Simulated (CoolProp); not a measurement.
A single-stage vapour-compression cycle with the fluid: evaporating at 326.15 K (dew point), condensing at 391.15 K (bubble point), superheat 0 K, subcooling 0 K, compressor efficiency 0.9, no pressure losses. The same conditions are run with several fluids, on thermodynamics alone (safety and materials aside).

Model: reference Helmholtz-energy equation of state of each fluid (isopentane: Lemmon 2006; isobutene: Lemmon 2005; tetrahydrofuran: Fiedler 2023; toluene: Lemmon 2006; n-hexane: Thol 2019; cyclopentane: Gedanitz 2015), in CoolProp.

```tsv
fluid	cooling COP	pressure ratio	discharge temperature (K)	refrigerating effect (kJ/kg)	volumetric capacity (kJ/m³)
isopentane	2.69	4.66	391.2	150	972
isobutene	2.37	3.87	391.1	?	?
tetrahydrofuran	3.64	?	394.7	298	528
toluene	3.61	?	391.1	272	130
n-hexane	2.98	6.35	391.1	180	?
cyclopentane	3.41	5.46	391.2	247	761
```

**Question.** What belongs in the gaps?

**Answer.** 
- isobutene, refrigerating effect (kJ/kg): 137
- isobutene, volumetric capacity (kJ/m³): 2200
- tetrahydrofuran, pressure ratio: 6.50
- toluene, pressure ratio: 8.92
- n-hexane, volumetric capacity (kJ/m³): 356

The compression ends wet for: isopentane; isobutene; toluene; n-hexane; cyclopentane.
